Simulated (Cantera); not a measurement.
## Premixed flame

A freely propagating, adiabatic, planar premixed flame of C2H6 : O2 : N2 = 1 : 3.18 : 15.6 (molar parts), equivalence ratio 1.1, unburnt at 600 K and 0.533 atm; multicomponent transport, grid criteria slope 0.08 and curve 0.16, no radiation.

Computed with Cantera and GRI-Mech 3.0 (53 species, 325 reactions). Burning velocities carry a grid error of a few per cent, more on coarse grids.

```
z (mm)  T (K)  u (m/s)   x C2H6     x O2    x CH2O     x NO     x CH3    x CH2
------  -----  -------  -------  -------  --------  -------  --------  -------
-1.93     600     1.08   0.0505    0.161   1.95e-7    <1e-8     <1e-8    <1e-8
-1.29     602     1.08   0.0504    0.160   2.86e-6    <1e-8     <1e-8    <1e-8
-0.965    610     1.10   0.0502    0.159   1.85e-5  1.83e-8   5.15e-8    <1e-8
-0.643    660     1.20   0.0489    0.154  0.000167  1.49e-7   1.45e-6    <1e-8
-0.322    986     1.83   0.0360    0.125   0.00144  1.92e-6  0.000338  1.60e-7
-0.161   1348     2.55   0.0161   0.0900   0.00173  5.00e-6   0.00243  8.35e-6
0        1695     3.27  0.00116   0.0495  0.000697  1.05e-5   0.00230  6.55e-5
0.161    1838     3.55  4.79e-6   0.0255   8.39e-5  1.84e-5  0.000193  2.04e-5
0.322    1873     3.60    <1e-8   0.0165   4.26e-6  2.39e-5   8.76e-6  1.23e-6
0.643    1904     3.64    <1e-8   0.0117   1.07e-8  2.84e-5   2.42e-8    <1e-8
1.29     1942     3.70    <1e-8  0.00973     <1e-8  3.23e-5     <1e-8    <1e-8
2.57     1991     3.78    <1e-8  0.00815     <1e-8  3.78e-5     <1e-8    <1e-8
5.15     2049     3.88    <1e-8  0.00626     <1e-8  4.64e-5     <1e-8    <1e-8
```
x: mole fraction of selected species; z is measured from the peak of heat release.

```json
{
 "laminar_burning_velocity": "107 cm/s",
 "thermal_thickness": "0.643 mm",
 "peak x(CH2O)": "0.00183",
 "peak x(CH3)": "0.00337",
 "peak x(CH2)": "6.62e-5",
 "grid_points": "148"
}
```
